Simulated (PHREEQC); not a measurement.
PHREEQC input (ion-association model, phreeqc.dat):

```
SOLUTION 1
  temp 39
  units mg/L
  pH 2.54
  pe 8.7
  Na 80.4
  K 0.792
  Ca 284
  Mg 11.9
  Cl 87.3
  S(6) 1120 as SO4
  Al 9.19
  Mn(2) 0.851
  Fe(3) 0.119
END
```

Output (species under 1e-12 mol/kgw left out):

```
Initial solution 1.

-----------------------------Solution composition------------------------------

	Elements           Molality       Moles

	Al                3.411e-04   3.411e-04
	Ca                7.097e-03   7.097e-03
	Cl                2.466e-03   2.466e-03
	Fe(3)             2.134e-06   2.134e-06
	K                 2.029e-05   2.029e-05
	Mg                4.903e-04   4.903e-04
	Mn(2)             1.551e-05   1.551e-05
	Na                3.503e-03   3.503e-03
	S(6)              1.168e-02   1.168e-02

----------------------------Description of solution----------------------------

                                       pH  =   2.540
                                       pe  =   8.700
    Specific Conductance (µS/cm,  39°C)  = 3843
                        Density (g/cm³)  =   0.99403
                               Volume (L)  =   1.00762
                        Activity of water  =   1.000
                 Ionic strength (mol/kgw)  =   3.138e-02
                       Mass of water (kg)  =   1.000e+00
                 Total alkalinity (eq/kg)  =  -5.109e-03
                       Temperature (°C)  =  39.00
                  Electrical balance (eq)  =  -9.582e-04
 Percent error, 100*(Cat-|An|)/(Cat+|An|)  =  -2.59
                               Iterations  =   9
                                  Total H  = 1.110175e+02
                                  Total O  = 5.555293e+01

----------------------------Distribution of species----------------------------

                                               Log       Log       Log    mole V
   Species          Molality    Activity  Molality  Activity     Gamma  cm³/mol

   H+              3.316e-03   2.884e-03    -2.479    -2.540    -0.061      0.00
   OH-             1.134e-11   9.500e-12   -10.945   -11.022    -0.077     -3.61
   H2O             5.551e+01   9.996e-01     1.744    -0.000     0.000     18.15
Al            3.411e-04
   AlSO4+          2.551e-04   2.154e-04    -3.593    -3.667    -0.073     (0)
   Al+3            5.328e-05   1.515e-05    -4.273    -4.819    -0.546    -42.43
   Al(SO4)2-       3.244e-05   2.740e-05    -4.489    -4.562    -0.073     (0)
   AlOH+2          2.417e-07   1.264e-07    -6.617    -6.898    -0.282    -27.86
   AlHSO4+2        1.261e-07   6.391e-08    -6.899    -7.194    -0.295     (0)
   Al(OH)2+        1.242e-09   1.056e-09    -8.906    -8.976    -0.070     (0)
Ca            7.097e-03
   Ca+2            5.081e-03   2.657e-03    -2.294    -2.576    -0.281    -17.64
   CaSO4           1.961e-03   1.975e-03    -2.708    -2.704     0.003      7.94
   CaHSO4+         5.537e-05   4.672e-05    -4.257    -4.331    -0.074     (0)
Cl            2.466e-03
   Cl-             2.466e-03   2.071e-03    -2.608    -2.684    -0.076     18.44
   MnCl+           5.610e-08   4.757e-08    -7.251    -7.323    -0.072     -0.40
   FeCl+2          4.553e-09   2.353e-09    -8.342    -8.628    -0.287     (0)
   MnCl2           4.269e-11   4.300e-11   -10.370   -10.367     0.003     71.60
   FeCl2+          1.680e-11   1.425e-11   -10.775   -10.846    -0.072     (0)
Fe(3)         2.134e-06
   FeSO4+          1.618e-06   1.372e-06    -5.791    -5.863    -0.072     (0)
   FeOH+2          2.343e-07   1.211e-07    -6.630    -6.917    -0.287     (0)
   Fe(SO4)2-       1.417e-07   1.196e-07    -6.849    -6.922    -0.074     (0)
   Fe+3            8.658e-08   2.463e-08    -7.063    -7.609    -0.546     (0)
   Fe(OH)2+        2.714e-08   2.308e-08    -7.566    -7.637    -0.070     (0)
   FeHSO4+2        2.146e-08   1.087e-08    -7.668    -7.964    -0.295     (0)
   FeCl+2          4.553e-09   2.353e-09    -8.342    -8.628    -0.287     (0)
   FeCl2+          1.680e-11   1.425e-11   -10.775   -10.846    -0.072     (0)
   Fe2(OH)2+4      3.443e-12   2.271e-13   -11.463   -12.644    -1.181     (0)
   Fe(OH)3         1.832e-12   1.845e-12   -11.737   -11.734     0.003     (0)
K             2.029e-05
   K+              1.964e-05   1.647e-05    -4.707    -4.783    -0.076      9.51
   KSO4-           6.496e-07   5.524e-07    -6.187    -6.258    -0.070     34.47
Mg            4.903e-04
   Mg+2            2.952e-04   1.571e-04    -3.530    -3.804    -0.274    -21.89
   MgSO4           1.950e-04   1.964e-04    -3.710    -3.707     0.003      6.28
Mn(2)         1.551e-05
   Mn+2            1.060e-05   5.638e-06    -4.975    -5.249    -0.274    -18.99
   MnSO4           4.856e-06   4.892e-06    -5.314    -5.311     0.003     17.39
   MnCl+           5.610e-08   4.757e-08    -7.251    -7.323    -0.072     -0.40
   MnCl2           4.269e-11   4.300e-11   -10.370   -10.367     0.003     71.60
Na            3.503e-03
   Na+             3.432e-03   2.907e-03    -2.464    -2.537    -0.072     -0.67
   NaSO4-          7.048e-05   5.994e-05    -4.152    -4.222    -0.070     14.43
S(6)          1.168e-02
   SO4-2           7.335e-03   3.780e-03    -2.135    -2.422    -0.288     16.35
   CaSO4           1.961e-03   1.975e-03    -2.708    -2.704     0.003      7.94
   HSO4-           1.733e-03   1.462e-03    -2.761    -2.835    -0.074     41.13
   AlSO4+          2.551e-04   2.154e-04    -3.593    -3.667    -0.073     (0)
   MgSO4           1.950e-04   1.964e-04    -3.710    -3.707     0.003      6.28
   NaSO4-          7.048e-05   5.994e-05    -4.152    -4.222    -0.070     14.43
   CaHSO4+         5.537e-05   4.672e-05    -4.257    -4.331    -0.074     (0)
   Al(SO4)2-       3.244e-05   2.740e-05    -4.489    -4.562    -0.073     (0)
   MnSO4           4.856e-06   4.892e-06    -5.314    -5.311     0.003     17.39
   FeSO4+          1.618e-06   1.372e-06    -5.791    -5.863    -0.072     (0)
   KSO4-           6.496e-07   5.524e-07    -6.187    -6.258    -0.070     34.47
   Fe(SO4)2-       1.417e-07   1.196e-07    -6.849    -6.922    -0.074     (0)
   AlHSO4+2        1.261e-07   6.391e-08    -6.899    -7.194    -0.295     (0)
   FeHSO4+2        2.146e-08   1.087e-08    -7.668    -7.964    -0.295     (0)

------------------------------Saturation indices-------------------------------

  Phase               SI** log IAP   log K(312 K,   1 atm)

  Al(OH)3(a)       -7.13      2.80    9.93  Al(OH)3
  Alunite          -5.80     -8.85   -3.05  KAl3(SO4)2(OH)6
  Fe(OH)3(a)       -4.88      0.01    4.89  Fe(OH)3
  Gibbsite         -4.56      2.80    7.36  Al(OH)3
  Goethite          1.49      0.01   -1.48  FeOOH
  Gypsum           -0.40     -5.00   -4.60  CaSO4:2H2O
  H2(g)           -22.56    -25.69   -3.13  H2
  H2O(g)           -1.16     -0.00    1.16  H2O
  Halite           -6.80     -5.22    1.58  NaCl
  Hausmannite     -35.75     21.97   57.72  Mn3O4
  Hematite          5.04      0.02   -5.02  Fe2O3
  Jarosite-K       -6.98    -17.22  -10.24  KFe3(SO4)2(OH)6
  Manganite       -14.27     11.07   25.34  MnOOH
  O2(g)           -33.71    -36.69   -2.98  O2
  Pyrochroite     -15.37     -0.17   15.20  Mn(OH)2
  Pyrolusite      -16.93     22.31   39.24  MnO2:H2O
  Sylvite          -8.43     -7.47    0.97  KCl

**For a gas, SI = log10(fugacity). Fugacity = pressure * phi / 1 atm.
  For ideal gases, phi = 1.
```

No solid was allowed to form. The solution is supersaturated, for example in Hematite (slow to form), Goethite (slow to form), so a real one may precipitate; this is no full list. Complexes and solids missing from the database can't appear. Away from 25 °C the constants follow the database's enthalpies or fits; those with neither stay at their 25 °C values. Rows of some solids may be left out of the saturation table. Solids whose constants lack an enthalpy keep their 25 °C log K in the table.
